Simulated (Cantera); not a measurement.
A freely propagating, adiabatic, planar premixed flame of C₂H₆ : O₂ : N₂ = 1 : 4.02 : 15.1 (molar parts), equivalence ratio 0.87, unburnt at 425 K and 0.345 atm; mixture-averaged transport, grid criteria slope 0.08 and curve 0.16, no radiation.

Model: GRI-Mech 3.0 (53 species, 325 reactions), integrated in Cantera. Burning velocities carry a grid error of a few per cent, more on coarse grids.

Task: Predict: laminar burning velocity; thermal thickness; peak x(C₂H); peak x(HCO); peak x(CH₂CO).

Result: 
```json
{
 "laminar_burning_velocity": "81.1 cm/s",
 "thermal_thickness": "0.880 mm",
 "peak x(C₂H)": "7.45e-7",
 "peak x(HCO)": "7.83e-5",
 "peak x(CH₂CO)": "0.000674"
}
```
